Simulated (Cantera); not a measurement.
Dilute partial oxidation

An isothermal, constant-pressure homogeneous reactor starts with C2H6 : O2 : N2 = 0.01 : 0.03 : 1 (molar parts), equivalence ratio 1.2, at 1323 K and 2.17 atm.

Detailed kinetics in Cantera: GRI-Mech 3.0 (53 species, 325 reactions). The temperature is held fixed by assumption; the heat of reaction is taken as removed at once.

```tsv
t (s)	x C2H6	x O2	x CH2	x CO2	x H2	x N2O	x CH3
2.00e-5	0.00961	0.0288	3.65e-11	3.76e-10	1.01e-6	<1e-12	1.01e-5
8.60e-5	0.00942	0.0288	2.71e-9	1.09e-7	9.82e-5	1.12e-10	2.53e-5
0.000369	0.00280	0.0249	3.14e-7	7.20e-5	0.00423	4.84e-9	0.000138
0.00159	<1e-12	0.000645	<1e-12	0.0111	0.00249	6.76e-8	1.31e-11
0.00682	<1e-12	1.04e-6	<1e-12	0.0139	0.00430	1.97e-9	<1e-12
0.0293	<1e-12	3.05e-8	<1e-12	0.0140	0.00449	1.59e-9	<1e-12
0.126	<1e-12	1.30e-9	<1e-12	0.0141	0.00454	4.07e-9	<1e-12
0.541	<1e-12	6.21e-11	<1e-12	0.0141	0.00455	3.59e-9	<1e-12
2.33	<1e-12	4.49e-12	<1e-12	0.0141	0.00456	9.85e-10	<1e-12
10.0	<1e-12	<1e-12	<1e-12	0.0141	0.00456	1.43e-10	<1e-12
```
x: mole fraction; the columns are a selection and need not sum to one.

Equilibrium at this temperature and pressure: C2H6 <1e-12, O2 <1e-12, CH2 <1e-12, CO2 0.0141, H2 0.00456, N2O <1e-12, CH3 <1e-12 (gas phase only).
